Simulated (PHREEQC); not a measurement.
PHREEQC input (ion-association model, phreeqc.dat):

```
SOLUTION 1
  temp 65
  units mmol/kgw
  pH 7 charge
  S(6) 23.9
  Fe(2) 22
END
```

Output (species under 1e-12 mol/kgw left out):

```
Initial solution 1.

-----------------------------Solution composition------------------------------

	Elements           Molality       Moles

	Fe(2)             2.200e-02   2.200e-02
	S(6)              2.390e-02   2.390e-02

----------------------------Description of solution----------------------------

                                       pH  =   2.895      Charge balance
                                       pe  =   4.000
    Specific Conductance (µS/cm,  65°C)  = 6055
                        Density (g/cm³)  =   0.98403
                               Volume (L)  =   1.01981
                        Activity of water  =   0.999
                 Ionic strength (mol/kgw)  =   5.014e-02
                       Mass of water (kg)  =   1.000e+00
                 Total alkalinity (eq/kg)  =  -3.800e-03
                       Temperature (°C)  =  65.00
                  Electrical balance (eq)  =  -1.085e-12
 Percent error, 100*(Cat-|An|)/(Cat+|An|)  =  -0.00
                               Iterations  =   8
                                  Total H  = 1.110162e+02
                                  Total O  = 5.560182e+01

----------------------------Distribution of species----------------------------

                                               Log       Log       Log    mole V
   Species          Molality    Activity  Molality  Activity     Gamma  cm³/mol

   H+              1.510e-03   1.274e-03    -2.821    -2.895    -0.074      0.00
   OH-             1.235e-10   9.856e-11    -9.908   -10.006    -0.098     -3.76
   H2O             5.551e+01   9.994e-01     1.744    -0.000     0.000     18.37
Fe(2)         2.200e-02
   Fe+2            1.218e-02   5.559e-03    -1.914    -2.255    -0.341    -20.01
   FeSO4           9.673e-03   9.785e-03    -2.014    -2.009     0.005     -7.67
   FeHSO4+         1.435e-04   1.159e-04    -3.843    -3.936    -0.093     (0)
   FeOH+           2.365e-08   1.923e-08    -7.626    -7.716    -0.090     (0)
S(6)          2.390e-02
   SO4-2           1.194e-02   5.194e-03    -1.923    -2.284    -0.361     16.91
   FeSO4           9.673e-03   9.785e-03    -2.014    -2.009     0.005     -7.67
   HSO4-           2.146e-03   1.734e-03    -2.668    -2.761    -0.093     41.65
   FeHSO4+         1.435e-04   1.159e-04    -3.843    -3.936    -0.093     (0)

------------------------------Saturation indices-------------------------------

  Phase               SI** log IAP   log K(338 K,   1 atm)

  H2(g)           -13.95    -17.09   -3.14  H2
  H2O(g)           -0.61     -0.00    0.61  H2O
  Melanterite      -2.70     -4.54   -1.84  FeSO4:7H2O
  O2(g)           -43.74    -46.81   -3.08  O2

**For a gas, SI = log10(fugacity). Fugacity = pressure * phi / 1 atm.
  For ideal gases, phi = 1.
```

Precipitation was switched off in this run. Away from 25 °C the constants follow the database's enthalpies or fits; those with neither stay at their 25 °C values. Rows of some solids may be left out of the saturation table. The pe isn't typed and stays at its default of 4, so the indices of metals, sulfur and redox gases mean little. Solids whose constants lack an enthalpy keep their 25 °C log K in the table.
